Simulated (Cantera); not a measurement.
An isothermal, constant-pressure homogeneous reactor starts with C2H6 : O2 : N2 = 0.023 : 0.0078 : 0.17 (molar parts), equivalence ratio 10, at 1375 K and 3300 Torr.

Detailed kinetics in Cantera: GRI-Mech 3.0 (53 species, 325 reactions). GRI-Mech 3.0 stops at C3 and has no aromatics, soot or wall deposition, so with more carbon than oxygen in the feed, carbon stays in small species such as C2H2 where larger ones or solid carbon would form. The temperature is held fixed by assumption; the heat of reaction is taken as removed at once.

### Question
Predict: x(C2H6) at 2.00 s; x(CH2O) at 2.00 s; x(CO) at 2.00 s; x(CH4) at 2.00 s.

### Answer
- x(C2H6) at 2.00 s: 0.000129 (gas-phase equilibrium 6.90e-5)
- x(CH2O) at 2.00 s: 3.66e-8 (gas-phase equilibrium 1.62e-8)
- x(CO) at 2.00 s: 0.0339 (gas-phase equilibrium 0.0656)
- x(CH4) at 2.00 s: 0.0591 (gas-phase equilibrium 0.0654)
